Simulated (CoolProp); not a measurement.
A single-stage vapour-compression cycle with the fluid: evaporating at 231.15 K (dew point), condensing at 258.15 K (bubble point), superheat 0 K, subcooling 5 K, compressor efficiency 0.85, no pressure losses. The same conditions are run with several fluids, on thermodynamics alone (safety and materials aside).

Computed with CoolProp (reference Helmholtz-energy equation of state of each fluid (propane: Lemmon 2009; R236FA: Pan 2012; R1234yf: Lemmon 2022; R124: de Vries 1995; hydrogen chloride: Thol 2018; R142b: Lemmon 2006)).

```csv
fluid,cooling COP,pressure ratio,discharge temperature (K),refrigerating effect (kJ/kg),volumetric capacity (kJ/m³)
propane,6.80,2.86,272.4,375,[?]
R236FA,6.80,4.30,263.1,153,159
R1234yf,6.77,[?],264.3,161,554
R124,[?],[?],267.9,157,267
hydrogen chloride,6.39,2.40,303.3,350,[?]
R142b,6.87,3.72,274.7,215,243
```

Task: Some entries are withheld; supply them.

Result: 
- propane, volumetric capacity (kJ/m³): 910
- R1234yf, pressure ratio: 3.26
- R124, cooling COP: 6.84
- R124, pressure ratio: 3.77
- hydrogen chloride, volumetric capacity (kJ/m³): 5310
